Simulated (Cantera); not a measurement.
Cantera run:

```python
import numpy as np
import cantera as ct

gas_names = """
    CO SO3 COS
""".split()
cond_names = """
    K2SO4(a) K2SO4(b) K2SO4(L) K2CO3(s) K2CO3(L)
""".split()


# ... load() reads the species with a 1 bar reference pressure and builds the phases ...
species = {s.name: s for s in load("nasa_gas.yaml", gas_names) + load("nasa_condensed.yaml", cond_names)}
# Each term lists the table entries of one substance; the one whose range holds T is used.
reactions = {
    '4 CO(g) + 3 K2SO4 = 3 K2CO3 + 2 SO3(g) + COS(g)':
        [(-4, ['CO']), (-3, ['K2SO4(a)', 'K2SO4(b)', 'K2SO4(L)']), (3, ['K2CO3(s)', 'K2CO3(L)']), (2, ['SO3']), (1, ['COS'])],
}


def pick(names, T):
    return next(species[n] for n in names if species[n].thermo.min_temp <= T <= species[n].thermo.max_temp)


results = []
for label, terms in reactions.items():
    print(label)
    print("     T/K   dH/kJ  dS/(J/K)   dG/kJ   log10 K")
    for T in [475, 500, 525, 550, 575, 600, 625, 650, 675]:
        used = [(nu, pick(names, T)) for nu, names in terms]
        dH = sum(nu * s.thermo.h(T) for nu, s in used) / 1e6
        dS = sum(nu * s.thermo.s(T) for nu, s in used) / 1e3
        dG = dH - T * dS / 1e3
        logK = -dG * 1e6 / (ct.gas_constant * T * np.log(10))
        results.append((label, T, dH, dS, dG, logK, [s.name for _, s in used]))
        print(f"{T:8g} {dH:8.1f} {dS:8.1f} {dG:8.1f} {logK:8.2f}")
```

Output:

```
4 CO(g) + 3 K2SO4 = 3 K2CO3 + 2 SO3(g) + COS(g)
     T/K   dH/kJ  dS/(J/K)   dG/kJ   log10 K
     475    372.0   -113.4    425.8   -46.83
     500    371.8   -113.8    428.7   -44.78
     525    371.7   -114.0    431.5   -42.93
     550    371.6   -114.2    434.4   -41.25
     575    371.5   -114.3    437.2   -39.72
     600    371.5   -114.4    440.1   -38.31
     625    371.4   -114.5    442.9   -37.02
     650    371.3   -114.6    445.8   -35.83
     675    371.2   -114.7    448.7   -34.72
```

Source: NASA polynomial tables (part measured, part estimated), evaluated in Cantera. Condensed species are held in their standard states even where they would react or evaporate.
